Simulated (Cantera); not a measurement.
Standard-state values (1 bar) from the NASA 1993 polynomials, evaluated with Cantera. Values are per mole of reaction as written; species without (g) are pure solids or liquids, kept so even where they would boil at 1 bar.

Between 798 and 1598 K, where is each reaction favourable under standard conditions?
- CrO3(g) + NO(g) ⇌ CrN + 4 O(g)


- CrO3(g) + NO(g) ⇌ CrN + 4 O(g): ΔG° is 906 kJ at 798 K and 706 kJ at 1598 K; it stays positive (K < 1). ΔH° is 1117 kJ and ΔS° 257 J/K at 1598 K.
